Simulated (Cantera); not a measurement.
A Cantera script and what it prints.

```python
import numpy as np
import cantera as ct

gas_names = [...]  # 136 gases of nasa_gas.yaml made of C, H, N, O
cond_names = """
    C(gr) C6H6(L) C7H8(L) C8H18(L),n-octa H2O(s) H2O(L)
""".split()


# ... load() reads the species with a 1 bar reference pressure and builds the phases ...
atoms = {
    'C2H5OH': {'C': 2, 'H': 6, 'O': 1},
    'H2O': {'H': 2, 'O': 1},
    'N2': {'N': 2},
}
top_T = {'C(gr)': 4500}  # K; cautious upper limits of use, not melting points


# ... equilibrate(T, P, feed) seeds the gas with the atoms and calls Mixture.equilibrate('TP', solver="vcs", rtol=1e-11, max_steps=5000) ...
results = []
feed = {'C2H5OH': 1, 'H2O': 0.026, 'N2': 37}  # mol
T = 1200  # K
P = 1000  # Pa
mix = equilibrate(T, P, feed)
results.append((T, P, feed, dict(zip(mix.species_names, mix.species_moles))))
x = sorted(zip(gas.X, gas.species_names), reverse=True)
print(f"T = {T:g} K  P = {P:g} Pa  gas = {mix.phase_moles(0):.4g} mol")
print("   x: " + "  ".join(f"{s} {v:.3e}" for v, s in x if v > 0.001))
print("   condensed (mol): " + ("  ".join(f"{mix.phase(i).name} {mix.phase_moles(i):.4g}"
      for i in range(1, mix.n_phases) if mix.phase_moles(i) > 1e-12) or "none"))
```

Output:

```
T = 1200 K  P = 1000 Pa  gas = 41.05 mol
   x: N2 9.013e-01  H2 7.370e-02  CO 2.499e-02
   condensed (mol): C(gr) 0.9732
```

Equilibrium computed with Cantera from the NASA thermochemical tables; the gas is ideal and each condensed phase is pure.
